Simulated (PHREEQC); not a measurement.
Solution (20 °C): 130 mmol/kgw BaBr2 and 0.58 mmol/kgw Zn(NO3)2. Closed to the air; pH follows from the charge balance.

Model: ion-association model, wateq4f.dat, run in PHREEQC.

Problem. Give the saturation index SI = log(IAP/K) of Zn(OH)2-a (Zn(OH)2), Zincite(c) (ZnO), Zn(OH)2-e (Zn(OH)2), before anything precipitates. Which could form?

Solution. Zn(OH)2-a -3.40; Zincite(c) -2.37; Zn(OH)2-e -2.45. All of them are undersaturated. (pH 6.43.)
